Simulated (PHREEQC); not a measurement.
Part of a PHREEQC output (ion-association model, phreeqc.dat) (species under 1e-09 mol/kgw left out):

```
Initial solution 1.

-----------------------------Solution composition------------------------------

	Elements           Molality       Moles

	Cl                4.200e-04   4.200e-04
	N(5)              9.000e-05   9.000e-05
	Pb                2.100e-04   2.100e-04

----------------------------Description of solution----------------------------

                                       pH  =   4.058      Charge balance
                                       pe  =   4.000
    Specific Conductance (µS/cm,  40°C)  = 130
                        Density (g/cm³)  =   0.99227
                               Volume (L)  =   1.00786
                        Activity of water  =   1.000
                 Ionic strength (mol/kgw)  =   7.109e-04
                       Mass of water (kg)  =   1.000e+00
                 Total alkalinity (eq/kg)  =  -9.000e-05
                       Temperature (°C)  =  40.00
                  Electrical balance (eq)  =   1.008e-16
 Percent error, 100*(Cat-|An|)/(Cat+|An|)  =   0.00
                               Iterations  =   6
                                  Total H  = 1.110125e+02
                                  Total O  = 5.550649e+01

----------------------------Distribution of species----------------------------

                                               Log       Log       Log    mole V
   Species          Molality    Activity  Molality  Activity     Gamma  cm³/mol

   H+              9.004e-05   8.740e-05    -4.046    -4.058    -0.013      0.00
   H2O             5.551e+01   1.000e+00     1.744    -0.000     0.000     18.16
Cl            4.200e-04
   Cl-             4.157e-04   4.030e-04    -3.381    -3.395    -0.014     18.28
   PbCl+           4.278e-06   4.147e-06    -5.369    -5.382    -0.013      8.39
   PbCl2           2.028e-09   2.028e-09    -8.693    -8.693     0.000     35.97
N(5)          9.000e-05
   NO3-            8.976e-05   8.699e-05    -4.047    -4.061    -0.014     30.63
   PbNO3+          2.408e-07   2.334e-07    -6.618    -6.632    -0.013     (0)
Pb            2.100e-04
   Pb+2            2.054e-04   1.814e-04    -3.687    -3.741    -0.054    -15.78
   PbCl+           4.278e-06   4.147e-06    -5.369    -5.382    -0.013      8.39
   PbNO3+          2.408e-07   2.334e-07    -6.618    -6.632    -0.013     (0)
   PbOH+           4.175e-08   4.047e-08    -7.379    -7.393    -0.013     (0)
   PbCl2           2.028e-09   2.028e-09    -8.693    -8.693     0.000     35.97

------------------------------Saturation indices-------------------------------

  Phase               SI** log IAP   log K(313 K,   1 atm)

  H2(g)           -16.20    -19.33   -3.13  H2
  H2O(g)           -1.14     -0.00    1.14  H2O
  O2(g)           -46.13    -49.11   -2.98  O2
  Pb(OH)2          -3.28      4.38    7.66  Pb(OH)2

**For a gas, SI = log10(fugacity). Fugacity = pressure * phi / 1 atm.
  For ideal gases, phi = 1.
```

**Question.** What share of the Pb does its main species hold, and what mean charge does dissolved Pb carry?

**Answer.** Pb+2 holds 98 % of the Pb; over all its species the charge per Pb is 1.98.

Precipitation was switched off in this run. Species that the database lacks are ignored. Constants without temperature data keep their 25 °C values here. Rows of some solids may be left out of the saturation table. The pe isn't typed and stays at its default of 4, so the indices of metals, sulfur and redox gases mean little. Solids whose constants lack an enthalpy keep their 25 °C log K in the table.
